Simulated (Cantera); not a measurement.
Cantera with NASA thermochemical tables; ideal gases at 1 bar, condensed phases pure. Values are per mole of reaction as written; species without (g) are pure solids or liquids, kept so even where they would boil at 1 bar.

3 LiOH + NO(g) = 3 H(g) + Li3N + 2 O2(g), with ΔH° = 1853.0 kJ and ΔS° = 477.6 J/K at 300 K.

Task: How far is the shortcut ΔG° ≈ ΔH°(300 K) − T·ΔS°(300 K) from the full temperature-dependent value at 373, 423, 473, 523, 573, 623, 673, 723, 773 K?

Result: 
| T (K) | shortcut (kJ) | full (kJ) | difference (kJ) | difference in log10 K | condensed phases |
|---|---|---|---|---|---|
| 373 | 1674.9 | 1674.8 | 0.1 | -0.02 | LiOH(s), Li3N(s) |
| 423 | 1651.0 | 1650.7 | 0.3 | -0.03 | LiOH(s), Li3N(s) |
| 473 | 1627.1 | 1626.7 | 0.5 | -0.05 | LiOH(s), Li3N(s) |
| 523 | 1603.2 | 1602.6 | 0.7 | -0.07 | LiOH(s), Li3N(s) |
| 573 | 1579.3 | 1578.5 | 0.8 | -0.08 | LiOH(s), Li3N(s) |
| 623 | 1555.5 | 1554.5 | 1.0 | -0.09 | LiOH(s), Li3N(s) |
| 673 | 1531.6 | 1530.4 | 1.2 | -0.09 | LiOH(s), Li3N(s) |
| 723 | 1507.7 | 1506.4 | 1.3 | -0.10 | LiOH(s), Li3N(s) |
| 773 | 1483.8 | 1484.8 | -1.0 | 0.07 | LiOH(l), Li3N(s) |
The shortcut ignores heat capacities and the phase changes listed.
